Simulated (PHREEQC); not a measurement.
Na2SO4 is added in steps, without added water, to 1 kg of water holding 0.0024 mol/kgw H3AsO3, 0.00014 mol/kgw HCl and 0.044 mol/kgw ZnSO4, at 95 °C. The system is closed to oxygen. No CO2 enters from the air. The run lets Zincite(c), Zn4(OH)6SO4, Zn5(OH)8Cl2, Arsenolite, Halite, Mirabilite, Goslarite precipitate or redissolve, and no other solid.

Base run: PHREEQC, ion-association model, wateq4f.dat. Each further column changes one thing. The table gives pH.

```tsv
Na2SO4 added (mol)	base	H3AsO3 replaced by NaAsO2 at the same molality	H3AsO3 from 0.0024 to 0.00024 mol/kgw	H3AsO3 from 0.0024 to 0.00048 mol/kgw	no solid may form
0	4.59	5.10	4.59	4.59	4.59
0.00825	4.65	5.13	4.65	4.65	4.65
0.0165	4.70	5.15	4.71	4.71	4.70
0.02063	4.73	5.16	4.73	4.73	4.73
0.02888	4.77	5.18	4.77	4.77	4.77
0.03712	4.80	5.20	4.81	4.81	4.80
0.04537	4.84	5.21	4.84	4.84	4.84
0.0495	4.85	5.22	4.85	4.85	4.85
0.05775	4.88	5.23	4.88	4.88	4.88
0.066	4.90	5.24	4.90	4.90	4.90
```

Away from 25 °C the constants follow the database's enthalpies or fits; those with neither stay at their 25 °C values.
